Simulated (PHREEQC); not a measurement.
PHREEQC input (Pitzer model, pitzer.dat):

```
SOLUTION 1
  temp 6.7
  units mol/kgw
  pH 7 charge
  Na 0.0086
  Si 5.1e-07
  Cl 0.0034
END
```

Output (species under 1e-10 mol/kgw left out):

```
Initial solution 1.

-----------------------------Solution composition------------------------------

	Elements           Molality       Moles

	Cl                3.400e-03   3.400e-03
	Na                8.600e-03   8.600e-03
	Si                5.100e-07   5.100e-07

----------------------------Description of solution----------------------------

                                       pH  =  12.336      Charge balance
                                       pe  =   4.000
    Specific Conductance (µS/cm,   7°C)  = 995
                        Density (g/cm³)  =   1.00031
                               Volume (L)  =   1.00009
                        Activity of water  =   1.000
                 Ionic strength (mol/kgw)  =   8.600e-03
                       Mass of water (kg)  =   1.000e+00
                 Total alkalinity (eq/kg)  =   5.200e-03
                       Temperature (°C)  =   6.70
                  Electrical balance (eq)  =   1.527e-15
 Percent error, 100*(Cat-|An|)/(Cat+|An|)  =   0.00
                               Iterations  =  13
                         Gamma iterations  =   2
                      Osmotic coefficient  =   0.97055
                         Density of water  =   0.99991
                                  Total H  = 1.110176e+02
                                  Total O  = 5.551142e+01

----------------------------Distribution of species----------------------------

                                                    MacInnes  MacInnes
                                MacInnes       Log       Log       Log    mole V
   Species          Molality    Activity  Molality  Activity     Gamma  cm³/mol

   OH-             5.199e-03   4.729e-03    -2.284    -2.325    -0.041     -5.27
   H2O             5.551e+01   9.997e-01     1.744    -0.000     0.000     18.02
Cl            3.400e-03
   Cl-             3.400e-03   3.091e-03    -2.469    -2.510    -0.041     17.16
Na            8.600e-03
   Na+             8.600e-03   7.838e-03    -2.066    -2.106    -0.040     -2.69
Si            5.100e-07
   H3SiO4-         4.815e-07   4.358e-07    -6.317    -6.361    -0.043     27.22
   H2SiO4-2        2.573e-08   1.699e-08    -7.590    -7.770    -0.180     (0)
   H4SiO4          2.799e-09   2.802e-09    -8.553    -8.553     0.000     54.14

------------------------------Saturation indices-------------------------------

  Phase               SI** log IAP   log K(279 K,   1 atm)

  Chalcedony       -4.78     -8.55   -3.78  SiO2
  H2O(g)           -2.01     -0.00    2.01  H2O
  Halite           -6.14     -4.62    1.53  NaCl
  Quartz           -4.29     -8.55   -4.27  SiO2
  SiO2(a)          -5.72     -8.55   -2.83  SiO2

**For a gas, SI = log10(fugacity). Fugacity = pressure * phi / 1 atm.
  For ideal gases, phi = 1.
```

No solid was allowed to form. At this temperature some constants are extrapolated from 25 °C, and those without enthalpy data are left unchanged. Rows of some solids may be left out of the saturation table. The pe isn't typed and stays at its default of 4, so the indices of metals, sulfur and redox gases mean little. Solids whose constants lack an enthalpy keep their 25 °C log K in the table.
